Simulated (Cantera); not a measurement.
Input (Python, Cantera):

```python
import numpy as np
import cantera as ct

gas = ct.Solution("gri30.yaml")
gas.TPX = 1575, 1000000, {'C2H6': 0.003, 'O2': 0.031, 'N2': 1}
inlet = ct.Reservoir(gas, clone=True)

reactor = ct.IdealGasConstPressureReactor(gas, energy="off", clone=False)
exhaust = ct.Reservoir(gas, clone=True)
tau = [0.87, 0.48, 0.27, 0.15, 0.081, 0.045, 0.025, 0.014, 0.0075][0]
for a, b in ((inlet, reactor), (reactor, exhaust)):
    ct.MassFlowController(a, b, mdot=lambda t: reactor.mass / tau)
net = ct.ReactorNet([reactor])
show = ['C2H6', 'O2', 'NO', 'HCN', 'N2O', 'CH2', 'C2H2']

rows = []
print(f"{'tau/s':>10s}{'T/K':>9s}" + "".join(f"{s:>11s}" for s in show))
for tau in [0.87, 0.48, 0.27, 0.15, 0.081, 0.045, 0.025, 0.014, 0.0075]:
    net.initial_time = 0.0
    net.advance(30 * tau)
    before = gas.X
    net.advance(40 * tau)
    drift = np.max(np.abs(gas.X - before) / (gas.X + 1e-9))
    rows.append([gas.T, *gas[show].X, drift])
    print(f"{tau:10.3e}{gas.T:9.1f}" + "".join(f"{x:11.3e}" for x in gas[show].X))
```

It prints:

```
     tau/s      T/K       C2H6         O2         NO        HCN        N2O        CH2       C2H2
 8.700e-01   1575.0  8.353e-08  1.980e-02  3.008e-06  2.702e-10  4.694e-07  7.733e-11  1.720e-07
 4.800e-01   1575.0  1.307e-07  1.980e-02  2.882e-06  3.559e-10  6.347e-07  1.335e-10  2.336e-07
 2.700e-01   1575.0  1.996e-07  1.980e-02  2.862e-06  4.761e-10  8.542e-07  2.270e-10  3.069e-07
 1.500e-01   1575.0  3.050e-07  1.980e-02  2.910e-06  6.507e-10  1.154e-06  3.920e-10  3.970e-07
 8.100e-02   1575.0  4.716e-07  1.981e-02  3.001e-06  9.058e-10  1.566e-06  6.984e-10  5.087e-07
 4.500e-02   1575.0  7.091e-07  1.983e-02  3.089e-06  1.229e-09  2.052e-06  1.217e-09  6.318e-07
 2.500e-02   1575.0  1.058e-06  1.985e-02  3.132e-06  1.630e-09  2.605e-06  2.126e-09  7.701e-07
 1.400e-02   1575.0  1.558e-06  1.988e-02  3.080e-06  2.078e-09  3.151e-06  3.695e-09  9.207e-07
 7.500e-03   1575.0  2.346e-06  1.993e-02  2.878e-06  2.578e-09  3.629e-06  6.701e-09  1.098e-06
```

Detailed kinetics in Cantera: GRI-Mech 3.0 (53 species, 325 reactions).
